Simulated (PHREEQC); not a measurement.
PHREEQC input (Pitzer model, pitzer.dat):

```
SOLUTION 1
  temp 45
  units mol/kgw
  pH 7 charge
  Cl 0.0096
  Ca 0.0048
  S(6) 0.0312
  Na 0.056
  Mg 0.0032
END
```

Output (species under 1e-10 mol/kgw left out):

```
Initial solution 1.

-----------------------------Solution composition------------------------------

	Elements           Molality       Moles

	Ca                4.800e-03   4.800e-03
	Cl                9.600e-03   9.600e-03
	Mg                3.200e-03   3.200e-03
	Na                5.600e-02   5.600e-02
	S(6)              3.120e-02   3.120e-02

----------------------------Description of solution----------------------------

                                       pH  =   6.863      Charge balance
                                       pe  =   4.000
    Specific Conductance (µS/cm,  45°C)  = 10312
                        Density (g/cm³)  =   0.99452
                               Volume (L)  =   1.01044
                        Activity of water  =   0.998
                 Ionic strength (mol/kgw)  =   1.112e-01
                       Mass of water (kg)  =   1.000e+00
                 Total alkalinity (eq/kg)  =   1.094e-16
                       Temperature (°C)  =  45.00
                  Electrical balance (eq)  =   1.525e-11
 Percent error, 100*(Cat-|An|)/(Cat+|An|)  =   0.00
                               Iterations  =   6
                         Gamma iterations  =   3
                      Osmotic coefficient  =   0.82313
                         Density of water  =   0.99021
                                  Total H  = 1.110124e+02
                                  Total O  = 5.563102e+01

----------------------------Distribution of species----------------------------

                                                    MacInnes  MacInnes
                                MacInnes       Log       Log       Log    mole V
   Species          Molality    Activity  Molality  Activity     Gamma  cm³/mol

   OH-             4.024e-07   2.935e-07    -6.395    -6.532    -0.137     -3.31
   H+              1.877e-07   1.372e-07    -6.727    -6.863    -0.136      0.00
   H2O             5.551e+01   9.984e-01     1.744    -0.001     0.000     18.19
Ca            4.800e-03
   Ca+2            4.800e-03   9.712e-04    -2.319    -3.013    -0.694    -17.27
Cl            9.600e-03
   Cl-             9.600e-03   7.253e-03    -2.018    -2.139    -0.122     18.61
Mg            3.200e-03
   Mg+2            3.200e-03   8.070e-04    -2.495    -3.093    -0.598    -21.72
   MgOH+           6.373e-08   4.680e-08    -7.196    -7.330    -0.134     (0)
Na            5.600e-02
   Na+             5.600e-02   4.259e-02    -1.252    -1.371    -0.119     -0.29
S(6)          3.120e-02
   SO4-2           3.120e-02   9.137e-03    -1.506    -2.039    -0.533     17.17
   HSO4-           2.785e-07   2.121e-07    -6.555    -6.673    -0.118     41.48

------------------------------Saturation indices-------------------------------

  Phase               SI** log IAP   log K(318 K,   1 atm)

  Bischofite      -11.72     -7.38    4.35  MgCl2:6H2O
  Brucite          -5.50    -16.16  -10.66  Mg(OH)2
  Epsomite         -3.42     -5.14   -1.72  MgSO4:7H2O
  Glauberite       -4.25     -9.83   -5.58  Na2Ca(SO4)2
  Gypsum           -0.41     -5.05   -4.64  CaSO4:2H2O
  H2O(g)           -1.03     -0.00    1.03  H2O
  Halite           -5.12     -3.51    1.61  NaCl
  Hexahydrite      -3.51     -5.14   -1.62  MgSO4:6H2O
  Kieserite        -4.48     -5.13   -0.66  MgSO4:H2O
  Leonhardite      -4.25     -5.14   -0.89  MgSO4:4H2O
  MgCl2_2H2O      -20.37     -7.37   13.00  MgCl2:2H2O
  MgCl2_4H2O      -13.95     -7.37    6.58  MgCl2:4H2O
  Mirabilite       -4.28     -4.79   -0.51  Na2SO4:10H2O
  Pentahydrite     -3.85     -5.14   -1.28  MgSO4:5H2O
  Portlandite     -10.89    -16.08   -5.19  Ca(OH)2
  Thenardite       -4.38     -4.78   -0.40  Na2SO4

**For a gas, SI = log10(fugacity). Fugacity = pressure * phi / 1 atm.
  For ideal gases, phi = 1.
```

No solid was allowed to form. Constants without temperature data keep their 25 °C values here. Rows of some solids may be left out of the saturation table. The pe isn't typed and stays at its default of 4, so the indices of metals, sulfur and redox gases mean little. Solids whose constants lack an enthalpy keep their 25 °C log K in the table.
